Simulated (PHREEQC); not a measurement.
PHREEQC input (ion-association model, wateq4f.dat):

```
SOLUTION 1
  temp 35
  units mmol/kgw
  pH 7 charge
  K 23
  C(4) 0.58
END
```

Output (species under 1e-10 mol/kgw left out):

```
Initial solution 1.

-----------------------------Solution composition------------------------------

	Elements           Molality       Moles

	C(4)              5.800e-04   5.800e-04
	K                 2.300e-02   2.300e-02

----------------------------Description of solution----------------------------

                                       pH  =  11.960      Charge balance
                                       pe  =   4.000
                        Activity of water  =   0.999
                 Ionic strength (mol/kgw)  =   2.357e-02
                       Mass of water (kg)  =   1.000e+00
                 Total alkalinity (eq/kg)  =   2.300e-02
                       Total CO2 (mol/kg)  =   5.800e-04
                       Temperature (°C)  =  35.00
                  Electrical balance (eq)  =   6.939e-17
 Percent error, 100*(Cat-|An|)/(Cat+|An|)  =   0.00
                               Iterations  =  11
                                  Total H  = 1.110343e+02
                                  Total O  = 5.552980e+01

----------------------------Distribution of species----------------------------

                                               Log       Log       Log    mole V
   Species          Molality    Activity  Molality  Activity     Gamma  cm³/mol

   OH-             2.185e-02   1.869e-02    -1.661    -1.728    -0.068     (0)
   H2O             5.551e+01   9.992e-01     1.744    -0.000     0.000     18.12
C(4)          5.800e-04
   CO3-2           5.727e-04   3.218e-04    -3.242    -3.492    -0.250     (0)
   HCO3-           7.293e-06   6.314e-06    -5.137    -5.200    -0.063     (0)
K             2.300e-02
   K+              2.300e-02   1.970e-02    -1.638    -1.706    -0.067     (0)

------------------------------Saturation indices-------------------------------

  Phase               SI** log IAP   log K(308 K,   1 atm)

  CO2(g)           -9.27    -10.85   -1.58  CO2
  H2(g)           -31.92    -35.11   -3.19  H2
  H2O(g)           -1.26     -0.00    1.26  H2O
  O2(g)           -16.08    -19.04   -2.96  O2

**For a gas, SI = log10(fugacity). Fugacity = pressure * phi / 1 atm.
  For ideal gases, phi = 1.
```

No solid was allowed to form. Rows of some solids may be left out of the saturation table. The pe isn't typed and stays at its default of 4, so the indices of metals, sulfur and redox gases mean little. Solids whose constants lack an enthalpy keep their 25 °C log K in the table.
